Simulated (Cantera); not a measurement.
Input: 1 mol Si, 4.8 mol HBr, held at 750 K and 6.90 Torr.

Method: chemical equilibrium by Gibbs-energy minimisation in Cantera with the NASA 1993 tables (ideal gas, pure condensed phases). Candidate condensed phases: Br2, Si; 19 gas species. Kinetics and transport are ignored.

Base state: H2 0.526, SiBr4 0.263, HBr 0.211, SiHBr3 0.000161 (mole fractions); condensed: gas only.

Task: What changes in the equilibrium state with this change: temperature from 750 K to 1375 K?

Result: 
| species | before | after |
|---|---|---|
| HBr | 0.211 | 0.494 |
| H2 | 0.526 | 0.280 |
| SiBr2 | 1.25e-8 | 0.153 |
| SiBr4 | 0.263 | 0.0495 |
| SiBr3 | 1.01e-6 | 0.0159 |
| Br | 2.69e-8 | 0.00561 |
| H | <1e-9 | 1.89e-5 |
| Br2 | <1e-9 | 1.38e-5 |
| SiH2Br2 | 4.57e-8 | 1.18e-5 |
| SiHBr3 | 0.000161 | 0.00110 |
The tables' values for SiBr3 are old estimates; treat these amounts as uncertain.

Task: What changes in the equilibrium state with this change: HBr from 4.8 to 1 mol?

Result: 
```tsv
species	before	after
H2	0.526	0.660
SiBr4	0.263	0.325
SiHBr3	0.000161	0.00882
HBr	0.211	0.00595
SiH2Br2	4.57e-8	0.000111
SiBr2	1.25e-8	2.44e-5
Si(s), mol	0	0.749
```
The tables' values for SiBr3 are old estimates; treat these amounts as uncertain.
